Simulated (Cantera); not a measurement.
A Cantera script and its output.

```python
import numpy as np
import cantera as ct

gas = ct.Solution("gri30.yaml")
gas.TPX = 350, 180000, {'C2H4': 1, 'O2': 2, 'N2': 7.52}
flame = ct.FreeFlame(gas, width=0.027)
flame.set_refine_criteria(ratio=3, slope=0.08, curve=0.16)
flame.transport_model = "mixture-averaged"
flame.solve(loglevel=0, auto=True)
z, T = flame.grid, flame.T
thick = (T[-1] - T[0]) / np.gradient(T, z).max()
show = ['C2H4', 'O2', 'CH2O', 'CO', 'CH3', 'N2O']
print(f"laminar burning velocity  {flame.velocity[0] * 100:.3f} cm/s")
print(f"burnt temperature         {T[-1]:.1f} K")
print(f"thermal thickness         {thick * 1e3:.4f} mm")
print(f"grid points               {len(z)}")
z0 = z[flame.heat_release_rate.argmax()]
print(f"{'z/mm':>9s}{'T/K':>9s}{'u/(m/s)':>9s}" + "".join(f"{s:>11s}" for s in show))
rows = []
for k in (-3, -2, -1.5, -1, -0.5, -0.25, 0, 0.25, 0.5, 1, 2, 4, 8):
    zz = z0 + k * thick
    rows.append([k * thick, np.interp(zz, z, T), np.interp(zz, z, flame.velocity),
                 *(np.interp(zz, z, flame.X[gas.species_index(s)]) for s in show)])
    print(f"{rows[-1][0] * 1e3:9.3f}{rows[-1][1]:9.1f}{rows[-1][2]:9.3f}" + "".join(f"{x:11.3e}" for x in rows[-1][3:]))
```

Output:

```
laminar burning velocity  82.236 cm/s
burnt temperature         2221.8 K
thermal thickness         0.1558 mm
grid points               152
     z/mm      T/K  u/(m/s)       C2H4         O2       CH2O         CO        CH3        N2O
   -0.467    350.0    0.823  9.498e-02  1.900e-01  1.595e-08  1.216e-06  7.093e-11  1.978e-14
   -0.312    350.3    0.825  9.484e-02  1.896e-01  1.794e-07  1.043e-05  5.442e-10  2.250e-13
   -0.234    352.0    0.831  9.458e-02  1.890e-01  1.717e-06  7.270e-05  3.103e-09  2.191e-12
   -0.156    374.5    0.891  9.353e-02  1.864e-01  4.002e-05  1.000e-03  3.910e-08  5.365e-11
   -0.078    676.9    1.649  8.135e-02  1.607e-01  1.147e-03  1.714e-02  2.798e-05  1.909e-09
   -0.039   1102.2    2.746  5.731e-02  1.207e-01  2.510e-03  4.675e-02  5.267e-04  7.221e-09
    0.000   1529.1    3.902  2.665e-02  7.412e-02  1.602e-03  8.522e-02  1.418e-03  1.830e-08
    0.039   1816.6    4.710  7.236e-03  3.998e-02  5.103e-04  1.133e-01  1.617e-03  2.859e-08
    0.078   1983.0    5.172  1.187e-03  1.996e-02  1.957e-04  1.263e-01  1.096e-03  3.119e-08
    0.156   2109.3    5.501  1.567e-05  4.647e-03  3.792e-05  1.292e-01  2.630e-04  2.704e-08
    0.312   2151.4    5.590  3.422e-08  5.138e-04  1.868e-06  1.235e-01  1.421e-05  1.901e-08
    0.623   2168.4    5.622  2.888e-10  1.947e-04  2.849e-08  1.209e-01  2.006e-07  1.356e-08
    1.246   2184.8    5.658  1.650e-12  1.161e-04  4.465e-09  1.209e-01  1.160e-09  1.013e-08
```

Model: GRI-Mech 3.0 (53 species, 325 reactions), integrated in Cantera. GRI-Mech 3.0 was tuned for natural gas; its chemistry of ethylene as a main component is partial and can be far from experiment. Burning velocities carry a grid error of a few per cent, more on coarse grids.
